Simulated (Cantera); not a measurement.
Charge: 1 mol C, 0.43 mol O2, 5.1 mol N2, held at 2275 K and 100 Torr.

Equilibrium computed with Cantera from the NASA thermochemical tables; the gas is ideal and each condensed phase is pure. Candidate condensed phases: C; 24 gas species. Kinetics and transport are ignored.

Base state: N2 0.856, CO 0.144, CN 3.34e-5, C2N2 1.51e-5 (mole fractions); condensed: C(graphite).

Task: What changes in the equilibrium state with this change: C replaced by C2H6?

Result: 
```
species            before    after
----------------  -------  -------
N2                  0.856    0.557
H2                      0    0.316
CO                  0.144   0.0954
HCN                     0   0.0160
H                       0   0.0131
HNC                     0  0.00141
C2H2 (acetylene)        0  0.00120
C2N2              1.51e-5  9.80e-6
C(graphite), mol    0.140    0.961
```
Further candidate phases: C6H6, C7H8, C8H18, H2O.
